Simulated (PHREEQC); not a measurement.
2.4 mol of Quartz (SiO2) reacts with 1 kg of water at 60 °C by the database's rate law, with 11 m² per mol, salt factor 1. Oxygen is held at 0.21 atm. CO2 is held at log p = -3.4 (atm). Precipitation was switched off in this run.

Model: ion-association model, phreeqc.dat, run in PHREEQC.

```json
[
 {"time (s)": "400000", "pH": "5.73", "dissolved Si (mol/kgw)": "9.57e-6", "SI of Quartz": "-1.50"},
 {"time (s)": "634000", "pH": "5.73", "dissolved Si (mol/kgw)": "1.50e-5", "SI of Quartz": "-1.30"},
 {"time (s)": "1000000", "pH": "5.73", "dissolved Si (mol/kgw)": "2.34e-5", "SI of Quartz": "-1.11"},
 {"time (s)": "2520000", "pH": "5.73", "dissolved Si (mol/kgw)": "(withheld)", "SI of Quartz": "-0.74"},
 {"time (s)": "4000000", "pH": "5.73", "dissolved Si (mol/kgw)": "(withheld)", "SI of Quartz": "-0.56"},
 {"time (s)": "6340000", "pH": "5.73", "dissolved Si (mol/kgw)": "(withheld)", "SI of Quartz": "-0.40"},
 {"time (s)": "1.59e7", "pH": "5.73", "dissolved Si (mol/kgw)": "0.000218", "SI of Quartz": "-0.14"},
 {"time (s)": "2.52e7", "pH": "5.72", "dissolved Si (mol/kgw)": "(withheld)", "SI of Quartz": "-0.06"},
 {"time (s)": "4.00e7", "pH": "5.72", "dissolved Si (mol/kgw)": "0.000290", "SI of Quartz": "-0.02"},
 {"time (s)": "6.34e7", "pH": "5.72", "dissolved Si (mol/kgw)": "0.000301", "SI of Quartz": "0.00"},
 {"time (s)": "1.00e8", "pH": "5.72", "dissolved Si (mol/kgw)": "0.000303", "SI of Quartz": "0.00"},
 {"time (s)": "2.52e8", "pH": "5.72", "dissolved Si (mol/kgw)": "0.000303", "SI of Quartz": "0.00"},
 {"time (s)": "4.00e8", "pH": "5.72", "dissolved Si (mol/kgw)": "0.000303", "SI of Quartz": "0.00"}
]
```

Question: Complete the blanks.

Answer: 
- 2520000, dissolved Si (mol/kgw): 5.55e-5
- 4000000, dissolved Si (mol/kgw): 8.32e-5
- 6340000, dissolved Si (mol/kgw): 0.000121
- 2.52e7, dissolved Si (mol/kgw): 0.000263

Away from 25 °C the constants follow the database's enthalpies or fits; those with neither stay at their 25 °C values.
